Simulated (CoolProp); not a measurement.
The fluid at 359.22 K and 1.44 MPa flows at 5.2 m/s in a round tube of 50 mm bore and 15 µm roughness, fully developed (64/Re and Nu = 3.66 if laminar; Colebrook and Gnielinski if turbulent). The same conditions are run with several fluids, on thermodynamics alone (safety and materials aside).

Computed with CoolProp (reference Helmholtz-energy equation of state of each fluid (CHF3 (R23): Penoncello 2003; CF4 (R14): Platzer 1990; R125: Lemmon 2005; nitrogen: Span 2000; R404A: Lemmon 2003)). The equations of Platzer and Polt are older, rougher fits. Blends and air are pseudo-pure fits.

Question: Rank CHF3 (R23), CF4 (R14), R125, nitrogen, R404A by Reynolds number, highest first.

Answer: R125 (1070000), R404A (930000), CF4 (R14) (545000), CHF3 (R23) (522000), nitrogen (170000)

```csv
fluid,Darcy friction factor,pressure drop (Pa/m),heat-transfer coefficient (W/(m² K)),mass flow (kg/h)
CHF3 (R23),0.0162,157,352,1320
CF4 (R14),0.0162,190,400,1600
R125,0.0156,278,701,2420
nitrogen,0.0181,65.9,189,495
R404A,0.0157,230,641,1990
```

Transport values come from each fluid's own correlations; those of CF4 (R14) are estimates that may be off by 10 % or more.
